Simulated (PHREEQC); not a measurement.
PHREEQC input (ion-association model, phreeqc.dat):

```
SOLUTION 1
  temp 25
  units mmol/kgw
  pH 7 charge
  S(6) 66
  Zn 48
  Mn(2) 18
END
```

Output (species under 1e-12 mol/kgw left out):

```
Initial solution 1.

-----------------------------Solution composition------------------------------

	Elements           Molality       Moles

	Mn(2)             1.800e-02   1.800e-02
	S(6)              6.600e-02   6.600e-02
	Zn                4.800e-02   4.800e-02

----------------------------Description of solution----------------------------

                                       pH  =   5.662      Charge balance
                                       pe  =   4.000
    Specific Conductance (µS/cm,  25°C)  = 5731
                        Density (g/cm³)  =   1.00727
                               Volume (L)  =   1.00317
                        Activity of water  =   0.998
                 Ionic strength (mol/kgw)  =   1.417e-01
                       Mass of water (kg)  =   1.000e+00
                 Total alkalinity (eq/kg)  =   1.147e-16
                       Temperature (°C)  =  25.00
                  Electrical balance (eq)  =  -1.963e-13
 Percent error, 100*(Cat-|An|)/(Cat+|An|)  =  -0.00
                               Iterations  =  12
                                  Total H  = 1.110124e+02
                                  Total O  = 5.577022e+01

----------------------------Distribution of species----------------------------

                                               Log       Log       Log    mole V
   Species          Molality    Activity  Molality  Activity     Gamma  cm³/mol

   H+              2.685e-06   2.178e-06    -5.571    -5.662    -0.091      0.00
   OH-             6.317e-09   4.640e-09    -8.199    -8.333    -0.134     -3.63
   H2O             5.551e+01   9.984e-01     1.744    -0.001     0.000     18.07
Mn(2)         1.800e-02
   Mn+2            1.102e-02   3.994e-03    -1.958    -2.399    -0.441    -17.85
   MnSO4           6.978e-03   7.209e-03    -2.156    -2.142     0.014     22.54
   MnOH+           6.184e-08   4.706e-08    -7.209    -7.327    -0.119     (0)
S(6)          6.600e-02
   SO4-2           3.067e-02   1.015e-02    -1.513    -1.994    -0.480     15.81
   ZnSO4           1.884e-02   1.947e-02    -1.725    -1.711     0.014     21.71
   MnSO4           6.978e-03   7.209e-03    -2.156    -2.142     0.014     22.54
   Zn(SO4)2-2      4.753e-03   1.606e-03    -2.323    -2.794    -0.471    -10.79
   HSO4-           2.819e-06   2.149e-06    -5.550    -5.668    -0.118     40.59
Zn            4.800e-02
   Zn+2            2.440e-02   8.181e-03    -1.613    -2.087    -0.475    -24.59
   ZnSO4           1.884e-02   1.947e-02    -1.725    -1.711     0.014     21.71
   Zn(SO4)2-2      4.753e-03   1.606e-03    -2.323    -2.794    -0.471    -10.79
   ZnOH+           5.394e-06   4.112e-06    -5.268    -5.386    -0.118     (0)
   Zn(OH)2         2.095e-08   2.164e-08    -7.679    -7.665     0.014     (0)

------------------------------Saturation indices-------------------------------

  Phase               SI** log IAP   log K(298 K,   1 atm)

  H2(g)           -19.37    -22.47   -3.10  H2
  H2O(g)           -1.50     -0.00    1.50  H2O
  Hausmannite     -14.93     46.10   61.03  Mn3O4
  Manganite        -6.75     18.59   25.34  MnOOH
  O2(g)           -44.54    -47.43   -2.89  O2
  Pyrochroite      -6.28      8.92   15.20  Mn(OH)2
  Pyrolusite      -13.13     28.25   41.38  MnO2:H2O
  Zn(OH)2(e)       -2.26      9.24   11.50  Zn(OH)2

**For a gas, SI = log10(fugacity). Fugacity = pressure * phi / 1 atm.
  For ideal gases, phi = 1.
```

This is a speciation only: nothing precipitates in the calculation. Species that the database lacks are ignored. Rows of some solids may be left out of the saturation table. The pe isn't typed and stays at its default of 4, so the indices of metals, sulfur and redox gases mean little. The printed conductance leaves out ions that have no diffusion coefficient in the database.
